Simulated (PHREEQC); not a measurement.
Solution (25 °C): 0.0002 mol/kgw Na2SiF6, 0.0023 mol/kgw Na2B4O7 and 2.9e-05 mol/kgw Na2HAsO4. It is in equilibrium with CO2 at log p = -3.4 (atm). Otherwise closed; pH follows from the charge balance.

The numbers come from PHREEQC with the ion-association model, wateq4f.dat.

The ionic strength comes out as 0.00512 mol/kgw. What activity coefficients do Na+, NaCO3-, CO3-2, H3SiO4-, BF(OH)3- get?

Na+ 0.93, NaCO3- 0.93, CO3-2 0.74, H3SiO4- 0.93, BF(OH)3- 0.92.

No solid was allowed to form. Examples of supersaturated solids here: Quartz (slow to form). Others may be too. Complexes and solids missing from the database can't appear. SiF6-2 is the database's only silicon fluoride. Real BF4- forms and hydrolyses slowly; the run takes it at equilibrium.
